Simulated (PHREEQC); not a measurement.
0.03 g of hydrous ferric oxide (600 m²/g; 0.2 weak and 0.005 strong sites per Fe, Dzombak-Morel constants, diffuse double layer) in 1 kg of water with 0.1 mol/kgw of an inert sodium salt and 2e-06 mol CdCl2, at 25 °C; the pH is set by adding NaOH or the inert anion's acid. Oxygen alone is held at its pressure in air (log pO2 = -0.68). CO2 from the air is kept out. Precipitation was switched off in this run.

Base run: PHREEQC, ion-association model, wateq4f.dat. Each further column changes one thing. The table gives surface charge σ (C/m²).

```tsv
pH	base	background salt from 0.1 to 0.01 mol/kgw	oxide from 0.03 to 0.15 g/kgw	6.8e-05 mol/kgw CuCl2 added
3	0.363	0.324	0.363	0.363
3.67	0.342	0.255	0.342	0.342
4.33	0.291	0.178	0.291	0.291
5.67	0.142	0.066	0.142	0.170
6.33	0.086	0.036	0.086	0.170
7	0.046	0.018	0.045	0.160
7.67	0.017	0.006	0.016	0.104
8.33	-0.006	-0.002	-0.007	0.052
9.67	-0.067	-0.027	-0.070	-0.009
10.33	-0.116	-0.052	-0.120	-0.040
11	-0.182	-0.095	-0.188	-0.090
```

The oxide is taken as insoluble; below pH 4 it would dissolve. In at least one series the solution becomes supersaturated in solids that the run did not let form, among them Cu(OH)2. The database's constant for dissolved Cu(OH)2 is higher than later reviews accept.
